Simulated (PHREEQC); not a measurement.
PHREEQC input (ion-association model, phreeqc.dat):

```
SOLUTION 1
  temp 60
  units mol/kgw
  pH 7 charge
  Cl 0.0092
  Pb 0.0046
  N(5) 0.038
  Na 0.038
END
```

Output (species under 1e-10 mol/kgw left out):

```
Initial solution 1.

-----------------------------Solution composition------------------------------

	Elements           Molality       Moles

	Cl                9.200e-03   9.200e-03
	N(5)              3.800e-02   3.800e-02
	Na                3.800e-02   3.800e-02
	Pb                4.600e-03   4.600e-03

----------------------------Description of solution----------------------------

                                       pH  =   5.259      Charge balance
                                       pe  =   4.000
    Specific Conductance (µS/cm,  60°C)  = 9170
                        Density (g/cm³)  =   0.98636
                               Volume (L)  =   1.01840
                        Activity of water  =   0.999
                 Ionic strength (mol/kgw)  =   4.855e-02
                       Mass of water (kg)  =   1.000e+00
                 Total alkalinity (eq/kg)  =   3.847e-15
                       Temperature (°C)  =  60.00
                  Electrical balance (eq)  =   6.629e-13
 Percent error, 100*(Cat-|An|)/(Cat+|An|)  =   0.00
                               Iterations  =   5
                                  Total H  = 1.110124e+02
                                  Total O  = 5.562022e+01

----------------------------Distribution of species----------------------------

                                               Log       Log       Log    mole V
   Species          Molality    Activity  Molality  Activity     Gamma  cm³/mol

   H+              6.506e-06   5.508e-06    -5.187    -5.259    -0.072      0.00
   OH-             2.181e-08   1.750e-08    -7.661    -7.757    -0.096     -3.65
   H2O             5.551e+01   9.985e-01     1.744    -0.001     0.000     18.32
Cl            9.200e-03
   Cl-             8.275e-03   6.663e-03    -2.082    -2.176    -0.094     18.30
   PbCl+           9.167e-04   7.441e-04    -3.038    -3.128    -0.091      8.93
   PbCl2           4.328e-06   4.377e-06    -5.364    -5.359     0.005     36.87
   PbCl3-          3.463e-08   2.810e-08    -7.461    -7.551    -0.091     68.73
   PbCl4-2         2.628e-10   1.141e-10    -9.580    -9.943    -0.362    105.13
N(5)          3.800e-02
   NO3-            3.730e-02   2.973e-02    -1.428    -1.527    -0.099     31.80
   PbNO3+          6.990e-04   5.674e-04    -3.156    -3.246    -0.091     (0)
Na            3.800e-02
   Na+             3.800e-02   3.099e-02    -1.420    -1.509    -0.088     -0.03
Pb            4.600e-03
   Pb+2            2.973e-03   1.290e-03    -2.527    -2.889    -0.362    -15.49
   PbCl+           9.167e-04   7.441e-04    -3.038    -3.128    -0.091      8.93
   PbNO3+          6.990e-04   5.674e-04    -3.156    -3.246    -0.091     (0)
   PbOH+           5.619e-06   4.561e-06    -5.250    -5.341    -0.091     (0)
   PbCl2           4.328e-06   4.377e-06    -5.364    -5.359     0.005     36.87
   Pb2OH+3         8.615e-07   1.317e-07    -6.065    -6.880    -0.816     (0)
   PbCl3-          3.463e-08   2.810e-08    -7.461    -7.551    -0.091     68.73
   Pb3(OH)4+2      7.737e-10   3.358e-10    -9.111    -9.474    -0.362     (0)
   Pb(OH)2         3.181e-10   3.217e-10    -9.497    -9.493     0.005     (0)
   PbCl4-2         2.628e-10   1.141e-10    -9.580    -9.943    -0.362    105.13

------------------------------Saturation indices-------------------------------

  Phase               SI** log IAP   log K(333 K,   1 atm)

  H2(g)           -18.66    -21.80   -3.14  H2
  H2O(g)           -0.71     -0.00    0.71  H2O
  Halite           -5.28     -3.69    1.60  NaCl
  O2(g)           -35.60    -38.67   -3.06  O2
  Pb(OH)2           0.55      7.63    7.07  Pb(OH)2

**For a gas, SI = log10(fugacity). Fugacity = pressure * phi / 1 atm.
  For ideal gases, phi = 1.
```

Precipitation was switched off in this run. Saturation is exceeded, for instance for Pb(OH)2; the values hold only as long as no solid forms. Species that the database lacks are ignored. Away from 25 °C the constants follow the database's enthalpies or fits; those with neither stay at their 25 °C values. Rows of some solids may be left out of the saturation table. The pe isn't typed and stays at its default of 4, so the indices of metals, sulfur and redox gases mean little. Solids whose constants lack an enthalpy keep their 25 °C log K in the table.
